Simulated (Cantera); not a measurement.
Source: NASA polynomial tables (part measured, part estimated), evaluated in Cantera. Values are per mole of reaction as written; species without (g) are pure solids or liquids, kept so even where they would boil at 1 bar. ZrN: taken at fixed stoichiometry.

OH(g) + 2 ZrN = H(g) + N₂O(g) + 2 Zr, with ΔH° = 990.7 kJ and ΔS° = 150.9 J/K at 300 K.

### Question
How far is the shortcut ΔG° ≈ ΔH°(300 K) − T·ΔS°(300 K) from the full temperature-dependent value at 1073, 1123, 1173, 1223, 1273 K?

### Answer
| T (K) | shortcut (kJ) | full (kJ) | difference (kJ) | difference in log10 K | condensed phases |
|---|---|---|---|---|---|
| 1073 | 828.9 | 830.4 | -1.5 | 0.07 | ZrN(s), Zr(α) |
| 1123 | 821.3 | 823.0 | -1.7 | 0.08 | ZrN(s), Zr(α) |
| 1173 | 813.8 | 815.3 | -1.5 | 0.07 | ZrN(s), Zr(β) |
| 1223 | 806.2 | 807.5 | -1.3 | 0.05 | ZrN(s), Zr(β) |
| 1273 | 798.7 | 799.7 | -1.1 | 0.04 | ZrN(s), Zr(β) |
The shortcut ignores heat capacities and the phase changes listed.
